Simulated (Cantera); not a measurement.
Cantera with NASA thermochemical tables; ideal gases at 1 bar, condensed phases pure. Values are per mole of reaction as written; species without (g) are pure solids or liquids, kept so even where they would boil at 1 bar.

### Question
Between 748 and 1048 K, where is each reaction favourable under standard conditions?
- 0.6667 Fe + Cl2(g) ⇌ 0.6667 FeCl3
- 0.6667 Fe + Cl2(g) ⇌ 0.6667 FeCl3(g)
- Sr + Cl2(g) ⇌ SrCl2

### Answer
- 0.6667 Fe + Cl2(g) ⇌ 0.6667 FeCl3: ΔG° is -170 kJ at 748 K and -148 kJ at 1048 K; it stays negative (K > 1). ΔH° is -220 kJ and ΔS° -69 J/K at 1048 K.
- 0.6667 Fe + Cl2(g) ⇌ 0.6667 FeCl3(g): ΔG° is -160 kJ at 748 K and -155 kJ at 1048 K; it stays negative (K > 1). ΔH° is -174 kJ and ΔS° -18 J/K at 1048 K.
- Sr + Cl2(g) ⇌ SrCl2: ΔG° is -711 kJ at 748 K and -668 kJ at 1048 K; it stays negative (K > 1). ΔH° is -814 kJ and ΔS° -140 J/K at 1048 K.
